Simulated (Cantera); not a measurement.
Dilute partial oxidation

An isothermal, constant-pressure homogeneous reactor starts with C2H4 : O2 : N2 = 0.0089 : 0.0059 : 1 (molar parts), equivalence ratio 4.5, at 1600 K and 200000 Pa.

Cantera simulation using GRI-Mech 3.0 (53 species, 325 reactions); the numbers are that mechanism's predictions, not measurements. GRI-Mech 3.0 was tuned for natural gas; its chemistry of ethylene as a main component is partial and can be far from experiment. GRI-Mech 3.0 stops at C3 and has no aromatics, soot or wall deposition, so with more carbon than oxygen in the feed, carbon stays in small species such as C2H2 where larger ones or solid carbon would form.

```json
[
 {"t (s)": "0.000600", "x C2H4": "0.000166", "x O2": "0.000695", "x CH3": "6.61e-5", "x CH2": "1.38e-6", "x NO2": "1.11e-10", "x NO": "1.65e-6", "x C2H6": "7.95e-6"},
 {"t (s)": "0.00137", "x C2H4": "6.00e-5", "x O2": "0.000357", "x CH3": "3.86e-5", "x CH2": "4.03e-7", "x NO2": "7.94e-11", "x NO": "1.42e-6", "x C2H6": "4.60e-6"},
 {"t (s)": "0.00311", "x C2H4": "2.93e-5", "x O2": "0.000178", "x CH3": "2.30e-5", "x CH2": "1.28e-7", "x NO2": "4.99e-11", "x NO": "1.21e-6", "x C2H6": "2.31e-6"},
 {"t (s)": "0.00707", "x C2H4": "1.70e-5", "x O2": "7.99e-5", "x CH3": "1.37e-5", "x CH2": "4.05e-8", "x NO2": "2.67e-11", "x NO": "1.05e-6", "x C2H6": "1.02e-6"},
 {"t (s)": "0.0161", "x C2H4": "1.18e-5", "x O2": "2.99e-5", "x CH3": "8.42e-6", "x CH2": "1.31e-8", "x NO2": "1.12e-11", "x NO": "9.38e-7", "x C2H6": "4.42e-7"},
 {"t (s)": "0.0366", "x C2H4": "1.00e-5", "x O2": "7.29e-6", "x CH3": "6.10e-6", "x CH2": "5.39e-9", "x NO2": "2.78e-12", "x NO": "8.51e-7", "x C2H6": "2.45e-7"},
 {"t (s)": "0.0834", "x C2H4": "9.64e-6", "x O2": "5.41e-7", "x CH3": "5.36e-6", "x CH2": "3.64e-9", "x NO2": "<1e-12", "x NO": "7.50e-7", "x C2H6": "1.92e-7"},
 {"t (s)": "0.190", "x C2H4": "9.64e-6", "x O2": "1.78e-9", "x CH3": "5.04e-6", "x CH2": "3.31e-9", "x NO2": "<1e-12", "x NO": "5.90e-7", "x C2H6": "1.70e-7"},
 {"t (s)": "0.432", "x C2H4": "9.69e-6", "x O2": "<1e-12", "x CH3": "4.61e-6", "x CH2": "2.97e-9", "x NO2": "<1e-12", "x NO": "3.76e-7", "x C2H6": "1.42e-7"},
 {"t (s)": "0.983", "x C2H4": "9.72e-6", "x O2": "<1e-12", "x CH3": "4.09e-6", "x CH2": "2.56e-9", "x NO2": "<1e-12", "x NO": "2.10e-7", "x C2H6": "1.11e-7"},
 {"t (s)": "2.24", "x C2H4": "9.75e-6", "x O2": "<1e-12", "x CH3": "3.53e-6", "x CH2": "2.05e-9", "x NO2": "<1e-12", "x NO": "1.60e-7", "x C2H6": "8.26e-8"},
 {"t (s)": "5.09", "x C2H4": "9.71e-6", "x O2": "<1e-12", "x CH3": "2.86e-6", "x CH2": "1.45e-9", "x NO2": "<1e-12", "x NO": "1.33e-7", "x C2H6": "5.38e-8"},
 {"t (s)": "11.6", "x C2H4": "9.51e-6", "x O2": "<1e-12", "x CH3": "2.03e-6", "x CH2": "8.70e-10", "x NO2": "<1e-12", "x NO": "8.45e-8", "x C2H6": "2.71e-8"},
 {"t (s)": "26.4", "x C2H4": "9.19e-6", "x O2": "<1e-12", "x CH3": "1.21e-6", "x CH2": "4.39e-10", "x NO2": "<1e-12", "x NO": "3.27e-8", "x C2H6": "9.72e-9"},
 {"t (s)": "60.0", "x C2H4": "9.03e-6", "x O2": "<1e-12", "x CH3": "5.92e-7", "x CH2": "1.88e-10", "x NO2": "<1e-12", "x NO": "4.65e-9", "x C2H6": "2.47e-9"}
]
```
x: mole fraction; the columns are a selection and need not sum to one.

Equilibrium at this temperature and pressure: C2H4 3.55e-7, O2 <1e-12, CH3 7.36e-8, CH2 2.22e-11, NO2 <1e-12, NO <1e-12, C2H6 4.31e-11 (gas phase only).
